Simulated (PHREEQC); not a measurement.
Part of a PHREEQC output (ion-association model, phreeqc.dat) (species under 1e-09 mol/kgw left out):

```
Initial solution 1.

-----------------------------Solution composition------------------------------

	Elements           Molality       Moles

	B                 3.100e-02   3.100e-02
	Cl                9.300e-03   9.300e-03
	Cu(2)             1.600e-03   1.600e-03
	N(5)              3.200e-03   3.200e-03

----------------------------Description of solution----------------------------

                                       pH  =   2.076      Charge balance
                                       pe  =   4.000
    Specific Conductance (µS/cm,  20°C)  = 3561
                        Density (g/cm³)  =   0.99934
                               Volume (L)  =   1.00322
                        Activity of water  =   0.999
                 Ionic strength (mol/kgw)  =   1.406e-02
                       Mass of water (kg)  =   1.000e+00
                 Total alkalinity (eq/kg)  =  -9.300e-03
                       Temperature (°C)  =  20.00
                  Electrical balance (eq)  =   2.041e-14
 Percent error, 100*(Cat-|An|)/(Cat+|An|)  =   0.00
                               Iterations  =   9
                                  Total H  = 1.111147e+02
                                  Total O  = 5.560882e+01

----------------------------Distribution of species----------------------------

                                               Log       Log       Log    mole V
   Species          Molality    Activity  Molality  Activity     Gamma  cm³/mol

   H+              9.300e-03   8.396e-03    -2.032    -2.076    -0.044      0.00
   H2O             5.551e+01   9.991e-01     1.744    -0.000     0.000     18.05
B             3.100e-02
   H3BO3           3.100e-02   3.110e-02    -1.509    -1.507     0.001     38.83
   H2BO3-          2.187e-09   1.943e-09    -8.660    -8.712    -0.051     (0)
Cl            9.300e-03
   Cl-             9.280e-03   8.227e-03    -2.032    -2.085    -0.052     17.99
   CuCl+           1.964e-05   1.743e-05    -4.707    -4.759    -0.052      2.10
   CuCl2           7.265e-08   7.289e-08    -7.139    -7.137     0.001     24.79
Cu(2)         1.600e-03
   Cu+2            1.580e-03   1.010e-03    -2.801    -2.996    -0.195    -26.32
   CuCl+           1.964e-05   1.743e-05    -4.707    -4.759    -0.052      2.10
   CuCl2           7.265e-08   7.289e-08    -7.139    -7.137     0.001     24.79
   CuOH+           1.354e-09   1.202e-09    -8.868    -8.920    -0.052     (0)
N(5)          3.200e-03
   NO3-            3.200e-03   2.828e-03    -2.495    -2.549    -0.054     29.06

------------------------------Saturation indices-------------------------------

  Phase               SI** log IAP   log K(293 K,   1 atm)

  H2(g)           -12.19    -15.28   -3.09  H2
  H2O(g)           -1.63     -0.00    1.63  H2O
  O2(g)           -60.61    -63.46   -2.85  O2

**For a gas, SI = log10(fugacity). Fugacity = pressure * phi / 1 atm.
  For ideal gases, phi = 1.
```

Problem. What share of the Cu does its main species hold, and what mean charge does dissolved Cu carry?

Solution. Cu+2 holds 99 % of the Cu; over all its species the charge per Cu is 1.99.

No solid was allowed to form. Rows of some solids may be left out of the saturation table. The pe isn't typed and stays at its default of 4, so the indices of metals, sulfur and redox gases mean little.
